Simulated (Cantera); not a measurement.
Cantera run:

```python
import numpy as np
import cantera as ct

gas_names = """
    CO2 O
""".split()
cond_names = """
    Ti2O3(a) Ti2O3(b) Ti2O3(L) TiO2(ru) TiO2(L) TiC(s) TiC(L) TiO(a) TiO(b) TiO(L) Ti(a) Ti(b) Ti(L)
    Ti3O5(a) Ti3O5(b) Ti3O5(L)
""".split()


# ... load() reads the species with a 1 bar reference pressure and builds the phases ...
species = {s.name: s for s in load("nasa_gas.yaml", gas_names) + load("nasa_condensed.yaml", cond_names)}
# Each term lists the table entries of one substance; the one whose range holds T is used.
reactions = {
    'CO2(g) + 4 Ti2O3 = 7 TiO2 + TiC':
        [(-1, ['CO2']), (-4, ['Ti2O3(a)', 'Ti2O3(b)', 'Ti2O3(L)']), (7, ['TiO2(ru)', 'TiO2(L)']), (1, ['TiC(s)', 'TiC(L)'])],
    '3 TiO = Ti + Ti2O3':
        [(-3, ['TiO(a)', 'TiO(b)', 'TiO(L)']), (1, ['Ti(a)', 'Ti(b)', 'Ti(L)']), (1, ['Ti2O3(a)', 'Ti2O3(b)', 'Ti2O3(L)'])],
    '3 Ti + 5 O(g) = Ti3O5':
        [(-3, ['Ti(a)', 'Ti(b)', 'Ti(L)']), (-5, ['O']), (1, ['Ti3O5(a)', 'Ti3O5(b)', 'Ti3O5(L)'])],
}


def pick(names, T):
    return next(species[n] for n in names if species[n].thermo.min_temp <= T <= species[n].thermo.max_temp)


results = []
for label, terms in reactions.items():
    print(label)
    print("     T/K   dH/kJ  dS/(J/K)   dG/kJ   log10 K")
    for T in [1000, 1100, 1200, 1300, 1400, 1500, 1600, 1700]:
        used = [(nu, pick(names, T)) for nu, names in terms]
        dH = sum(nu * s.thermo.h(T) for nu, s in used) / 1e6
        dS = sum(nu * s.thermo.s(T) for nu, s in used) / 1e3
        dG = dH - T * dS / 1e3
        logK = -dG * 1e6 / (ct.gas_constant * T * np.log(10))
        results.append((label, T, dH, dS, dG, logK, [s.name for _, s in used]))
        print(f"{T:8g} {dH:8.1f} {dS:8.1f} {dG:8.1f} {logK:8.2f}")
```

It prints:

```
CO2(g) + 4 Ti2O3 = 7 TiO2 + TiC
     T/K   dH/kJ  dS/(J/K)   dG/kJ   log10 K
    1000   -361.8   -213.6   -148.2     7.74
    1100   -368.2   -219.7   -126.5     6.01
    1200   -374.7   -225.4   -104.3     4.54
    1300   -381.3   -230.6    -81.5     3.27
    1400   -387.8   -235.4    -58.2     2.17
    1500   -394.3   -239.9    -34.4     1.20
    1600   -400.8   -244.1    -10.2     0.33
    1700   -407.3   -248.1     14.4    -0.44
3 TiO = Ti + Ti2O3
     T/K   dH/kJ  dS/(J/K)   dG/kJ   log10 K
    1000    114.5     17.2     97.3    -5.08
    1100    114.7     17.4     95.6    -4.54
    1200    118.4     20.6     93.7    -4.08
    1300    104.5      9.6     92.0    -3.70
    1400    102.9      8.4     91.1    -3.40
    1500    100.9      7.0     90.3    -3.15
    1600     98.7      5.6     89.7    -2.93
    1700     96.1      4.0     89.2    -2.74
3 Ti + 5 O(g) = Ti3O5
     T/K   dH/kJ  dS/(J/K)   dG/kJ   log10 K
    1000  -3692.7   -743.2  -2949.5   154.06
    1100  -3692.7   -743.1  -2875.2   136.53
    1200  -3703.6   -752.6  -2800.5   121.90
    1300  -3700.7   -750.3  -2725.3   109.50
    1400  -3697.6   -748.0  -2650.4    98.89
    1500  -3694.5   -745.8  -2575.7    89.69
    1600  -3691.3   -743.8  -2501.2    81.65
    1700  -3688.1   -741.9  -2426.9    74.57
```

Standard-state values (1 bar) from the NASA 1993 polynomials, evaluated with Cantera. TiC, TiO: taken at fixed stoichiometry. Condensed species are held in their standard states even where they would react or evaporate.
